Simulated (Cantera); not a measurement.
A closed system holds: 1 mol Ti(NMe2)4, 13 mol O2, 260 mol H2, 12 mol H2O, held at 1925 K and 29.0 Pa.

Equilibrium computed with Cantera from the NASA thermochemical tables; the gas is ideal and each condensed phase is pure. Candidate condensed phases: C, C6H6, C7H8, C8H18, H2O, Ti, TiC, TiN, TiO, TiO2, Ti2O3, Ti3O5, Ti4O7; 139 gas species. The feed counts by its element totals alone. Condensed phases not in the tables: Magnéli phases beyond Ti4O7. The numbers say what is thermodynamically allowed, not how fast it happens.

Base state: H2 0.823, H2O 0.0924, H 0.0509, CO 0.0258, N2 0.00663, CO2 0.000674, OH 0.000494, TiO2 0.000157 (mole fractions); condensed: Ti4O7(s).

Task: What changes in the equilibrium state with this change: Ti(NMe2)4 replaced by TiCl4?

Result: 
| species | before | after |
|---|---|---|
| H2 | 0.823 | 0.806 |
| H2O | 0.0924 | 0.128 |
| H | 0.0509 | 0.0504 |
| CO | 0.0258 | 0 |
| HCl | 0 | 0.0136 |
| TiO2 | 0.000157 | 0.000171 |
| N2 | 0.00663 | 0 |
| CO2 | 0.000674 | 0 |
| Cl | 0 | 0.000638 |
| Ti4O7(s), mol | 0.237 | 0.237 |
Further candidate phases: TiCl2, TiCl3, TiCl4.

Task: What changes in the equilibrium state with this change: temperature from 1925 K to 1375 K?

Result: 
| species | before | after |
|---|---|---|
| H2 | 0.823 | 0.872 |
| H2O | 0.0924 | 0.0939 |
| CO | 0.0258 | 0.0259 |
| H | 0.0509 | 0.000188 |
| TiO2 | 0.000157 | <1e-9 |
| O | 2.28e-5 | <1e-9 |
| TiO | 1.46e-5 | <1e-9 |
| OH | 0.000494 | 3.64e-7 |
| Ti4O7(s), mol | 0.237 | 0 |
| TiO2(rutile), mol | 0 | 1.00 |

Task: What changes in the equilibrium state with this change: Ti(NMe2)4 replaced by Ti?

Result: 
| species | before | after |
|---|---|---|
| H2 | 0.823 | 0.819 |
| H2O | 0.0924 | 0.129 |
| H | 0.0509 | 0.0508 |
| CO | 0.0258 | 0 |
| N2 | 0.00663 | 0 |
| TiO2 | 0.000157 | 0.000171 |
| CO2 | 0.000674 | 0 |
| O | 2.28e-5 | 3.20e-5 |
| OH | 0.000494 | 0.000692 |
| TiO | 1.46e-5 | 1.14e-5 |
| Ti4O7(s), mol | 0.237 | 0.237 |
